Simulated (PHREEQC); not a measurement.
A solution holds 0.24 mol/kgw ZnSO4 and 0.098 mol/kgw Sr(NO3)2, at 25 °C and 100 atm. Closed to the air; pH follows from the charge balance.

Equilibrium calculation in PHREEQC: ion-association model, phreeqc.dat.

```
Property                  Result
-----------------  -------------
pH                          5.44
ionic strength     0.732 mol/kgw
activity of water          0.990
density              1.056 g/cm³
```

| species | molality | activity | log γ |
|---|---|---|---|
| NO3- | 0.196 | 0.114 | -0.236 |
| Zn+2 | 0.142 | 0.0270 | -0.722 |
| SO4-2 | 0.0776 | 0.0137 | -0.752 |
| ZnSO4 | 0.0656 | 0.0777 | 0.073 |
| Sr+2 | 0.0652 | 0.0159 | -0.612 |
| SrSO4 | 0.0328 | 0.0388 | 0.073 |
| Zn(SO4)2-2 | 0.0320 | 0.0103 | -0.490 |
| ZnOH+ | 1.05e-5 | 7.95e-6 | -0.123 |
| HSO4- | 5.81e-6 | 4.38e-6 | -0.123 |
| H+ | 4.79e-6 | 3.61e-6 | -0.123 |
| Zn(OH)2 | 2.28e-8 | 2.69e-8 | 0.073 |
| OH- | 4.99e-9 | 3.01e-9 | -0.219 |

Precipitation was switched off in this run. The solution is supersaturated, for example in Celestite, so a real one may precipitate; this is no full list. Caution: at this ionic strength the ion-association model is outside its range; a Pitzer model would be the better tool where its parameters exist. Species that the database lacks are ignored. Under pressure, the constants of complexes without a molar volume in the database are unreliable.
